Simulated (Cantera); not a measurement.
Feed: 1 mol SiO2, 17 mol H2, 2.3 mol N2.

These are equilibrium values from Cantera (NASA tables, ideal gas, pure condensed phases), not measurements of a reactor. Candidate condensed phases: H2O, Si, SiO2, Si2N2O, Si3N4; 35 gas species. N2 is the only nitrogen source here; it is nearly inert below about 1500 K, so the nitride shown seldom forms there in practice. Mutual solubility and eutectic melting of coexisting phases are not modelled. The tables hold silica as quartz up to 1696 K and as liquid above; real silica turns to tridymite and cristobalite and melts near 1996 K. The numbers say what is thermodynamically allowed, not how fast it happens.

Stable condensed phases, one row left out:

```
T in K \ P in Pa
              10      68     460    3200   22000  150000 1000000
   1450        A       A       A       A       B       B       B
   1400        A       A       A       B       B       B       B
   1350        A       A       A       B       B       B       B
   1250        A       A       B       B       B       B       B
   1200        A       B       B       B       B       B       B
   1150        A       B       B       B       B       B       B
   1100        A       B       B       B       B       B       B
   1050        A       A       B       B       B       B       B
```

A: SiO2; B: SiO2 + Si2N2O.

### Question
Give the row for 1300 K.

### Answer
10: SiO2; 68: SiO2; 460: SiO2 + Si2N2O; 3200: SiO2 + Si2N2O; 22000: SiO2 + Si2N2O; 150000: SiO2 + Si2N2O; 1000000: SiO2 + Si2N2O.
